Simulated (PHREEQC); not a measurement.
Model water analysis in mmol/kgw, 25 °C, pH 1.95, pe 9.8: Na 94.8; K 3.37; Ca 2.86; Mg 16.9; Cl 9.18; S(6) 74.4; Ba 0.02; Sr 0.045.

Valence states are taken as typed.

All values are PHREEQC results (ion-association model, wateq4f.dat), not measurements.

Each row changes one thing in this solution. This is a speciation only: nothing precipitates in the calculation.

```json
[
 {"case": "as made", "ionic strength (mol/kgw)": "0.171", "SO4-2 (mol/kgw)": "0.0403", "HSO4- (mol/kgw)": "0.0184", "Mg+2 (mol/kgw)": "0.00844", "Ca+2 (mol/kgw)": "0.00152", "Sr+2 (mol/kgw)": "2.51e-5", "SI of Celestite (SrSO4)": "-0.34", "SI of Gypsum (CaSO4:2H2O)": "-0.62"},
 {"case": "temperature from 25 to 20 °C at the same typed pH", "ionic strength (mol/kgw)": "0.174", "SO4-2 (mol/kgw)": "0.0419", "HSO4- (mol/kgw)": "0.0172", "Mg+2 (mol/kgw)": "0.00881", "Ca+2 (mol/kgw)": "0.00153", "Sr+2 (mol/kgw)": "2.53e-5", "SI of Celestite (SrSO4)": "-0.33", "SI of Gypsum (CaSO4:2H2O)": "-0.60"},
 {"case": "Sr from 0.045 to 0.0225 mmol/kgw", "ionic strength (mol/kgw)": "0.171", "SO4-2 (mol/kgw)": "0.0403", "HSO4- (mol/kgw)": "0.0184", "Mg+2 (mol/kgw)": "0.00844", "Ca+2 (mol/kgw)": "0.00152", "Sr+2 (mol/kgw)": "1.26e-5", "SI of Celestite (SrSO4)": "-0.64", "SI of Gypsum (CaSO4:2H2O)": "-0.62"}
]
```

Some of these states are supersaturated (in Barite, for instance).
